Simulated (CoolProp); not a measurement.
A single-stage vapour-compression cycle with the fluid: evaporating at 281.15 K (dew point), condensing at 344.15 K (bubble point), superheat 5 K, subcooling 0 K, compressor efficiency 0.7, no pressure losses. The same conditions are run with several fluids, on thermodynamics alone (safety and materials aside).

Computed with CoolProp (reference Helmholtz-energy equation of state of each fluid (isohexane: Lemmon 2006; acetone: Lemmon 2006; R141b: Lemmon 2006; n-pentane: Thol 2019; R123: Younglove 1994; R1234yf: Lemmon 2022)).

Problem. Rank isohexane, acetone, R141b, n-pentane, R123, R1234yf by cooling COP, highest first.

Solution. acetone (2.60), R141b (2.49), R123 (2.38), n-pentane (2.31), isohexane (2.29), R1234yf (1.67)

```csv
fluid,pressure ratio,discharge temperature (K),refrigerating effect (kJ/kg),volumetric capacity (kJ/m³)
isohexane,10.6,345.1,221,107
acetone,11.7,402.8,420,146
R141b,8.35,373.5,163,328
n-pentane,8.38,350.2,237,254
R123,8.34,362.6,116,355
R1234yf,5.08,354.4,69.2,1540
```
